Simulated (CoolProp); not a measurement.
The fluid at 293.15 K and 0.00971 MPa expands adiabatically to 0.000725 MPa with isentropic efficiency 0.8. The same conditions are run with several fluids, on thermodynamics alone (safety and materials aside).

Values from CoolProp's reference Helmholtz-energy equation of state of each fluid (methanol: de Reuck 1993; dimethyl ether: Wu 2011; R507A: Lemmon 2003; R1233zd(E): Akasaka 2022; R1234ze(E): Thol 2016). Blends and air are pseudo-pure fits.

```tsv
fluid	work (kJ/kg)	final temperature (K)	final phase	final density (kg/m³)
methanol	136	248.6	two-phase, vapour fraction 0.935	0.0121
dimethyl ether	92.5	222.9	gas	0.0180
R507A	44.8	236.7	gas	0.0364
R1233zd(E)	34.6	244.9	gas	0.0465
R1234ze(E)	39.6	245.1	gas	0.0406
```
